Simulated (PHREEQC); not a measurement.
# Buffer with buffer: an equilibrium model

Solution A (0.18 mol/kgw NaHSO4, 0.00069 mol/kgw Na2HPO4 and 0.05 mol/kgw KCl) is mixed with solution B (0.0071 mol/kgw KHCO3 and 5.5e-05 mol/kgw Na2B4O7) at 25 °C; shares are by mass of water, 1 kg in all. O2 is buffered at 0.21 atm. No CO2 enters from the air. Precipitation was switched off in this run.

All values are PHREEQC results (ion-association model, wateq4f.dat), not measurements.

Q: Predict pH, HCO3- (mol/kgw) at share of solution B = 0.1, 0.2, 0.7, 1.

A: 
```tsv
share of solution B	pH	HCO3- (mol/kgw)
0.1	1.29	9.14e-9
0.2	1.33	1.98e-8
0.7	1.69	1.44e-7
1	8.46	0.00693
```

Complexes and solids missing from the database can't appear. H3PO4, which wateq4f.dat lacks, is added to it with the constant of phreeqc.dat.
